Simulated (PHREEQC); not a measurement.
Solution (20 °C): 0.0077 mol/kgw HF, 8.9e-05 mol/kgw (CH3)4NF, 0.081 mol/kgw (NH4)2SiF6 and 0.0081 mol/kgw H2SO4. It is in equilibrium with CO2 at log p = -3.5 (atm). Otherwise closed; pH follows from the charge balance.

Computed with PHREEQC (ion-association model, phreeqc.dat).

Question: Give the saturation index SI = log(IAP/K) of SiO2(a) (SiO2), Chalcedony (SiO2), Quartz (SiO2), before anything precipitates. Which could form?

Answer: SiO2(a) -1.64; Chalcedony -0.79; Quartz -0.34. All of them are undersaturated. (pH 1.92.)

(CH3)4N+ isn't in the database: it is added as a free cation with an ion size of 4 Å. SiF6-2 is the database's only silicon fluoride.

A positive SI says that a solid can form, not how fast.
